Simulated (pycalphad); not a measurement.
C-Ti solution, phase liquid, at 3050 K; mixing quantities and activities refer to the pure elements in the same phase at that temperature, stable or not. Over part of the range this solution is metastable.

Source of the numbers: pycalphad with the COST 507 light-alloy database (1999); pressure 1 atm. The database dates from 1999; later assessments differ in places, in temperatures and in the compounds included.

The enthalpy of mixing at x = 0.5 is -53.67 kJ/mol.

Task: Take a regular solution with Ω = 4 ΔH(0.5). How do its activities of Ti, and those of an ideal solution, compare with the assessed ones?

Result: Ω = -214.7 kJ/mol, a = x exp[Ω(1 − x)²/RT].

| x(Ti) | ideal | regular | assessed | assessed / regular |
|---|---|---|---|---|
| 0.02 | 0.02 | 5.89e-6 | 1.13e-6 | 0.19 |
| 0.05 | 0.05 | 2.40e-5 | 5.08e-6 | 0.21 |
| 0.1 | 0.1 | 0.000105 | 2.61e-5 | 0.25 |
| 0.2 | 0.2 | 0.000887 | 0.000295 | 0.33 |
| 0.3 | 0.3 | 0.00474 | 0.00204 | 0.43 |
| 0.4 | 0.4 | 0.0190 | 0.0102 | 0.54 |
| 0.5 | 0.5 | 0.0602 | 0.0392 | 0.65 |
| 0.6 | 0.6 | 0.155 | 0.118 | 0.76 |
| 0.7 | 0.7 | 0.327 | 0.280 | 0.86 |
| 0.8 | 0.8 | 0.570 | 0.532 | 0.93 |
| 0.9 | 0.9 | 0.827 | 0.813 | 0.98 |
| 0.95 | 0.95 | 0.930 | 0.926 | 1.00 |
| 0.98 | 0.98 | 0.977 | 0.976 | 1.00 |
The regular model is symmetric and has no excess entropy; the assessment has an excess entropy of 3.6 J/(mol K) at x = 0.5, and ΔH = -34.35 at x = 0.2 against -34.35 kJ/mol at 0.8.
